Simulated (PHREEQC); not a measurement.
0.43 g of hydrous ferric oxide (600 m²/g; 0.2 weak and 0.005 strong sites per Fe, Dzombak-Morel constants, diffuse double layer) in 1 kg of water with 0.01 mol/kgw of an inert sodium salt and 0.64 mmol/kgw CaCl2, 0.61 mmol/kgw MnCl2 and 0.0015 mmol/kgw MgCl2, at 25 °C; the pH is set by adding NaOH or the inert anion's acid. No oxygen is let in. The system is closed to CO2. No solid was allowed to form.

All values are PHREEQC results (ion-association model, wateq4f.dat), not measurements.

```json
[
 {"pH": "4", "Ca sorbed (%)": "0.0", "Mn sorbed (%)": "0.0", "Mg sorbed (%)": "0.0", "surface charge σ (C/m²)": "0.233", "surface potential ψ (mV)": "180"},
 {"pH": "4.67", "Ca sorbed (%)": "0.0", "Mn sorbed (%)": "0.0", "Mg sorbed (%)": "0.0", "surface charge σ (C/m²)": "?", "surface potential ψ (mV)": "160"},
 {"pH": "5.33", "Ca sorbed (%)": "0.0", "Mn sorbed (%)": "0.4", "Mg sorbed (%)": "0.0", "surface charge σ (C/m²)": "0.098", "surface potential ψ (mV)": "137"},
 {"pH": "6", "Ca sorbed (%)": "0.0", "Mn sorbed (%)": "?", "Mg sorbed (%)": "0.0", "surface charge σ (C/m²)": "?", "surface potential ψ (mV)": "110"},
 {"pH": "6.67", "Ca sorbed (%)": "0.0", "Mn sorbed (%)": "6.6", "Mg sorbed (%)": "0.2", "surface charge σ (C/m²)": "0.031", "surface potential ψ (mV)": "80"},
 {"pH": "7.33", "Ca sorbed (%)": "0.1", "Mn sorbed (%)": "24.5", "Mg sorbed (%)": "2.1", "surface charge σ (C/m²)": "0.019", "surface potential ψ (mV)": "59"},
 {"pH": "8", "Ca sorbed (%)": "0.5", "Mn sorbed (%)": "52.9", "Mg sorbed (%)": "7.7", "surface charge σ (C/m²)": "?", "surface potential ψ (mV)": "50"},
 {"pH": "8.67", "Ca sorbed (%)": "1.1", "Mn sorbed (%)": "71.4", "Mg sorbed (%)": "16.0", "surface charge σ (C/m²)": "0.013", "surface potential ψ (mV)": "43"},
 {"pH": "9.33", "Ca sorbed (%)": "1.6", "Mn sorbed (%)": "78.7", "Mg sorbed (%)": "22.5", "surface charge σ (C/m²)": "0.011", "surface potential ψ (mV)": "40"},
 {"pH": "10", "Ca sorbed (%)": "2.0", "Mn sorbed (%)": "80.5", "Mg sorbed (%)": "26.6", "surface charge σ (C/m²)": "0.011", "surface potential ψ (mV)": "37"},
 {"pH": "10.67", "Ca sorbed (%)": "3.0", "Mn sorbed (%)": "79.7", "Mg sorbed (%)": "33.1", "surface charge σ (C/m²)": "0.009", "surface potential ψ (mV)": "32"},
 {"pH": "11.33", "Ca sorbed (%)": "6.1", "Mn sorbed (%)": "76.0", "Mg sorbed (%)": "43.6", "surface charge σ (C/m²)": "0.006", "surface potential ψ (mV)": "22"},
 {"pH": "12", "Ca sorbed (%)": "16.1", "Mn sorbed (%)": "64.5", "Mg sorbed (%)": "53.3", "surface charge σ (C/m²)": "0.002", "surface potential ψ (mV)": "6"}
]
```

Problem. Some entries are withheld; supply them.

Solution. 
- 4.67, surface charge σ (C/m²): 0.157
- 6, Mn sorbed (%): 2.6
- 6, surface charge σ (C/m²): 0.057
- 8, surface charge σ (C/m²): 0.015

Along this series the solution becomes supersaturated in solids that the run did not let form, among them Brucite, Pyrochroite.
